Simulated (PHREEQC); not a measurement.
PHREEQC input (ion-association model, wateq4f.dat):

```
SOLUTION 1
  temp 25
  units mg/L
  pH 1.96
  pe 8.2
  Na 140 charge
  K 181
  Ca 58.5
  Mg 24.2
  Cl 53
  S(6) 5190 as SO4
  Br 0.19
END
```

Output (species under 1e-08 mol/kgw left out):

```
Initial solution 1.

-----------------------------Solution composition------------------------------

	Elements           Molality       Moles

	Br                2.391e-06   2.391e-06
	Ca                1.468e-03   1.468e-03
	Cl                1.503e-03   1.503e-03
	K                 4.655e-03   4.655e-03
	Mg                1.001e-03   1.001e-03
	Na                7.107e-02   7.107e-02  Charge balance
	S(6)              5.433e-02   5.433e-02

----------------------------Description of solution----------------------------

                                       pH  =   1.960
                                       pe  =   8.200
                        Activity of water  =   0.998
                 Ionic strength (mol/kgw)  =   1.218e-01
                       Mass of water (kg)  =   1.000e+00
                 Total alkalinity (eq/kg)  =  -2.951e-02
                       Temperature (°C)  =  25.00
                  Electrical balance (eq)  =   4.163e-17
 Percent error, 100*(Cat-|An|)/(Cat+|An|)  =   0.00
                               Iterations  =   8
                                  Total H  = 1.110419e+02
                                  Total O  = 5.572355e+01

----------------------------Distribution of species----------------------------

                                               Log       Log       Log    mole V
   Species          Molality    Activity  Molality  Activity     Gamma  cm³/mol

   H+              1.342e-02   1.096e-02    -1.872    -1.960    -0.088      0.00
   H2O             5.551e+01   9.976e-01     1.744    -0.001     0.000     18.07
Br            2.391e-06
   Br-             2.391e-06   1.842e-06    -5.621    -5.735    -0.113     (0)
Ca            1.468e-03
   Ca+2            7.752e-04   2.864e-04    -3.111    -3.543    -0.432     (0)
   CaSO4           6.380e-04   6.562e-04    -3.195    -3.183     0.012     (0)
   CaHSO4+         5.471e-05   4.215e-05    -4.262    -4.375    -0.113     (0)
Cl            1.503e-03
   Cl-             1.503e-03   1.127e-03    -2.823    -2.948    -0.125     (0)
K             4.655e-03
   K+              4.319e-03   3.237e-03    -2.365    -2.490    -0.125     (0)
   KSO4-           3.364e-04   2.612e-04    -3.473    -3.583    -0.110     (0)
Mg            1.001e-03
   MgSO4           5.038e-04   5.181e-04    -3.298    -3.286     0.012     (0)
   Mg+2            4.973e-04   1.925e-04    -3.303    -3.716    -0.412     (0)
Na            7.107e-02
   Na+             6.723e-02   5.184e-02    -1.172    -1.285    -0.113     (0)
   NaSO4-          3.843e-03   2.983e-03    -2.415    -2.525    -0.110     (0)
S(6)          5.433e-02
   SO4-2           3.292e-02   1.148e-02    -1.483    -1.940    -0.457     (0)
   HSO4-           1.604e-02   1.224e-02    -1.795    -1.912    -0.117     (0)
   NaSO4-          3.843e-03   2.983e-03    -2.415    -2.525    -0.110     (0)
   CaSO4           6.380e-04   6.562e-04    -3.195    -3.183     0.012     (0)
   MgSO4           5.038e-04   5.181e-04    -3.298    -3.286     0.012     (0)
   KSO4-           3.364e-04   2.612e-04    -3.473    -3.583    -0.110     (0)
   CaHSO4+         5.471e-05   4.215e-05    -4.262    -4.375    -0.113     (0)

------------------------------Saturation indices-------------------------------

  Phase               SI** log IAP   log K(298 K,   1 atm)

  Brucite         -16.64      0.20   16.84  Mg(OH)2
  Epsomite         -3.52     -5.66   -2.14  MgSO4:7H2O
  Gypsum           -0.90     -5.49   -4.58  CaSO4:2H2O
  H2(g)           -20.32    -23.47   -3.15  H2
  H2O(g)           -1.51     -0.00    1.51  H2O
  Halite           -5.82     -4.23    1.58  NaCl
  Mirabilite       -3.41     -4.52   -1.11  Na2SO4:10H2O
  O2(g)           -42.55    -45.44   -2.89  O2
  Portlandite     -22.43      0.37   22.80  Ca(OH)2
  Thenardite       -4.33     -4.51   -0.18  Na2SO4

**For a gas, SI = log10(fugacity). Fugacity = pressure * phi / 1 atm.
  For ideal gases, phi = 1.
```

No solid was allowed to form. Rows of some solids may be left out of the saturation table.
